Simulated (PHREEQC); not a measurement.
## Spent oxide etchant: an equilibrium model

A solution holds 2.9 mmol/kgw HF and 21 mmol/kgw H2SiF6, at 50 °C. Closed to the air; pH follows from the charge balance.

Model: ion-association model, phreeqc.dat, run in PHREEQC.

Q: Give the saturation index SI = log(IAP/K) of Quartz (SiO2), SiO2(a) (SiO2), Chalcedony (SiO2), before anything precipitates. Which could form?

A: Quartz +0.89; SiO2(a) -0.23; Chalcedony +0.53. Supersaturated: Quartz, Chalcedony. (pH 1.49.)

Away from 25 °C the constants follow the database's enthalpies or fits; those with neither stay at their 25 °C values. SiF6-2 is the database's only silicon fluoride.

A positive SI says that a solid can form, not how fast.
